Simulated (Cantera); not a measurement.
A freely propagating, adiabatic, planar premixed flame of C₂H₄ : O₂ : N₂ = 1 : 3.95 : 13 (molar parts), equivalence ratio 0.76, unburnt at 450 K and 113 Torr; mixture-averaged transport, grid criteria slope 0.08 and curve 0.16, no radiation.

Cantera simulation using GRI-Mech 3.0 (53 species, 325 reactions); the numbers are that mechanism's predictions, not measurements. GRI-Mech 3.0 was tuned for natural gas; its chemistry of ethylene as a main component is partial and can be far from experiment. Burning velocities carry a grid error of a few per cent, more on coarse grids.

What does this change do: inlet temperature 450 to 600 K?


```csv
quantity,before,after
laminar burning velocity,180 cm/s,294 cm/s
thermal thickness,1.51 mm,1.49 mm
peak x(CH₂),4.95e-5,6.17e-5
peak x(C₂H₂),0.00123,0.00147
peak x(HCO),0.000129,0.000151
peak x(H₂O₂),3.80e-5,4.72e-5
```

What does this change do: 0.71 parts CO2 added?


```json
[
 {"quantity": "laminar burning velocity", "before": "180 cm/s", "after": "155 cm/s"},
 {"quantity": "thermal thickness", "before": "1.51 mm", "after": "1.64 mm"},
 {"quantity": "peak x(CH₂)", "before": "4.95e-5", "after": "3.95e-5"},
 {"quantity": "peak x(C₂H₂)", "before": "0.00123", "after": "0.00106"},
 {"quantity": "peak x(HCO)", "before": "0.000129", "after": "0.000107"},
 {"quantity": "peak x(H₂O₂)", "before": "3.80e-5", "after": "4.31e-5"}
]
```

What does this change do: N2 13 to 17 parts?


| quantity | before | after |
|---|---|---|
| laminar burning velocity | 180 cm/s | 128 cm/s |
| thermal thickness | 1.51 mm | 1.88 mm |
| peak x(CH₂) | 4.95e-5 | 2.85e-5 |
| peak x(C₂H₂) | 0.00123 | 0.000802 |
| peak x(HCO) | 0.000129 | 7.73e-5 |
| peak x(H₂O₂) | 3.80e-5 | 3.84e-5 |
